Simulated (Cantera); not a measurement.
Predominance diagram of Li at 875 K against the partial pressures of N2 and Cl2 (log10, bar). Cantera with NASA thermochemical tables; ideal gases at 1 bar, condensed phases pure. Candidates: Li(l), LiCl(s), Li3N(s). Only these pure phases compete in this equilibrium. 

**Question.** Which phase is stable at these pairs, and which metal-bearing vapour leads over it? (-20.5, -10); (-3.5, -5); (-5.8, -15); (-17.1, -20); (-19.3, -10); (-21.6, -45); (-13.7, -30)

**Answer.** 
```json
[
 {"log p(N2)": "-20.5", "log p(Cl2)": "-10", "phase": "LiCl(s)", "chief vapour": "Li2Cl2", "log p (bar)": "-4.7"},
 {"log p(N2)": "-3.5", "log p(Cl2)": "-5", "phase": "LiCl(s)", "chief vapour": "Li2Cl2", "log p (bar)": "-4.7"},
 {"log p(N2)": "-5.8", "log p(Cl2)": "-15", "phase": "LiCl(s)", "chief vapour": "Li2Cl2", "log p (bar)": "-4.7"},
 {"log p(N2)": "-17.1", "log p(Cl2)": "-20", "phase": "LiCl(s)", "chief vapour": "Li2Cl2", "log p (bar)": "-4.7"},
 {"log p(N2)": "-19.3", "log p(Cl2)": "-10", "phase": "LiCl(s)", "chief vapour": "Li2Cl2", "log p (bar)": "-4.7"},
 {"log p(N2)": "-21.6", "log p(Cl2)": "-45", "phase": "Li(l)", "chief vapour": "Li", "log p (bar)": "-4.1"},
 {"log p(N2)": "-13.7", "log p(Cl2)": "-30", "phase": "LiCl(s)", "chief vapour": "Li2Cl2", "log p (bar)": "-4.7"}
]
```
